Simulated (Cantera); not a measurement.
Feed: 1 mol SiC, 0.013 mol CO2, 230 mol N2, at 10.0 Torr.

Cantera equilibrium calculation (NASA polynomials, part measured and part estimated; ideal gas, pure solids and liquids). Candidate condensed phases: C, Si, SiC, SiO2, Si2N2O, Si3N4; 34 gas species. N2 is the only nitrogen source here; it is nearly inert below about 1500 K, so the nitride shown seldom forms there in practice. Mutual solubility and eutectic melting of coexisting phases are not modelled. Kinetics and transport are ignored.

Problem. Which condensed phases are stable at each of these points (T (K)): 900, 1000, 1100, 1200, 1300, 1400, 1500, 1600, 1700, 1800, 1900, 2000, 2100, 2200?

Solution. 
```csv
T (K),condensed phases,Si condensed (%)
900,C(graphite) + Si2N2O(s) + Si3N4(s),100.0
1000,C(graphite) + Si2N2O(s) + Si3N4(s),100.0
1100,C(graphite) + Si2N2O(s) + Si3N4(s),100.0
1200,C(graphite) + Si2N2O(s) + Si3N4(s),100.0
1300,C(graphite) + Si2N2O(s) + Si3N4(s),100.0
1400,SiC(s) + Si3N4(s),100.0
1500,SiC(s) + Si3N4(s),99.9
1600,SiC(s) + Si3N4(s),99.6
1700,SiC(s),99.3
1800,SiC(s),99.0
1900,SiC(s),98.7
2000,C(graphite) + SiC(s),95.3
2100,C(graphite) + SiC(s),78.8
2200,C(graphite) + SiC(s),14.9
```

From 900 K to 1300 K the condensed part is C(graphite) + Si2N2O(s) + Si3N4(s). From 1400 K to 1600 K the condensed part is SiC(s) + Si3N4(s). From 1700 K to 1900 K the condensed part is SiC(s). From 2000 K to 2200 K the condensed part is C(graphite) + SiC(s).
